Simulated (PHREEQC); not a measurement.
PHREEQC input (ion-association model, wateq4f.dat):

```
SOLUTION_SPECIES
  PO4-3 + 3H+ = H3PO4  # constants of phreeqc.dat
    -log_k 21.721
    -delta_h -10.1 kJ
SOLUTION 1
  temp 25
  units mol/kgw
  pH 7 charge
  P 0.0025
  Na 0.005
  Si 0.0037
  K 0.0074
END
```

Output:

```
Initial solution 1.

-----------------------------Solution composition------------------------------

	Elements           Molality       Moles

	K                 7.400e-03   7.400e-03
	Na                5.000e-03   5.000e-03
	P                 2.500e-03   2.500e-03
	Si                3.700e-03   3.700e-03

----------------------------Description of solution----------------------------

                                       pH  =  11.450      Charge balance
                                       pe  =   4.000
                        Activity of water  =   1.000
                 Ionic strength (mol/kgw)  =   1.588e-02
                       Mass of water (kg)  =   1.000e+00
                 Total alkalinity (eq/kg)  =   9.900e-03
                       Temperature (°C)  =  25.00
                  Electrical balance (eq)  =  -1.605e-14
 Percent error, 100*(Cat-|An|)/(Cat+|An|)  =  -0.00
                               Iterations  =   9
                                  Total H  = 1.110288e+02
                                  Total O  = 5.553423e+01

----------------------------Distribution of species----------------------------

                                               Log       Log       Log    mole V
   Species          Molality    Activity  Molality  Activity     Gamma  cm³/mol

   OH-             3.209e-03   2.820e-03    -2.494    -2.550    -0.056     (0)
   H+              3.953e-12   3.549e-12   -11.403   -11.450    -0.047      0.00
   H2O             5.551e+01   9.996e-01     1.744    -0.000     0.000     18.07
H(0)          1.777e-34
   H2              8.884e-35   8.917e-35   -34.051   -34.050     0.002     (0)
K             7.400e-03
   K+              7.382e-03   6.491e-03    -2.132    -2.188    -0.056     (0)
   KHPO4-          1.750e-05   1.551e-05    -4.757    -4.809    -0.053     (0)
Na            5.000e-03
   Na+             4.988e-03   4.405e-03    -2.302    -2.356    -0.054     (0)
   NaHPO4-         1.188e-05   1.053e-05    -4.925    -4.978    -0.053     (0)
O(0)          1.044e-24
   O2              5.220e-25   5.239e-25   -24.282   -24.281     0.002     (0)
P             2.500e-03
   HPO4-2          2.001e-03   1.226e-03    -2.699    -2.912    -0.213     (0)
   PO4-3           4.693e-04   1.557e-04    -3.329    -3.808    -0.479     (0)
   KHPO4-          1.750e-05   1.551e-05    -4.757    -4.809    -0.053     (0)
   NaHPO4-         1.188e-05   1.053e-05    -4.925    -4.978    -0.053     (0)
   H2PO4-          7.906e-08   7.005e-08    -7.102    -7.155    -0.053     (0)
   H3PO4           3.647e-17   3.661e-17   -16.438   -16.436     0.002     (0)
Si            3.700e-03
   H3SiO4-         3.529e-03   3.108e-03    -2.452    -2.508    -0.055     (0)
   H2SiO4-2        9.664e-05   5.957e-05    -4.015    -4.225    -0.210     (0)
   H4SiO4          7.454e-05   7.481e-05    -4.128    -4.126     0.002     (0)

------------------------------Saturation indices-------------------------------

  Phase               SI** log IAP   log K(298 K,   1 atm)

  Chalcedony       -0.57     -4.13   -3.55  SiO2
  Cristobalite     -0.54     -4.13   -3.59  SiO2
  H2(g)           -30.90    -34.05   -3.15  H2
  H2O(g)           -1.51     -0.00    1.51  H2O
  O2(g)           -21.39    -24.28   -2.89  O2
  Quartz           -0.15     -4.13   -3.98  SiO2
  Silicagel        -1.11     -4.13   -3.02  SiO2
  SiO2(a)          -1.41     -4.13   -2.71  SiO2

**For a gas, SI = log10(fugacity). Fugacity = pressure * phi / 1 atm.
  For ideal gases, phi = 1.
```

Precipitation was switched off in this run. Complexes and solids missing from the database can't appear. H3PO4, which wateq4f.dat lacks, is added to it with the constant of phreeqc.dat. Rows of some solids may be left out of the saturation table. The pe isn't typed and stays at its default of 4, so the indices of metals, sulfur and redox gases mean little.
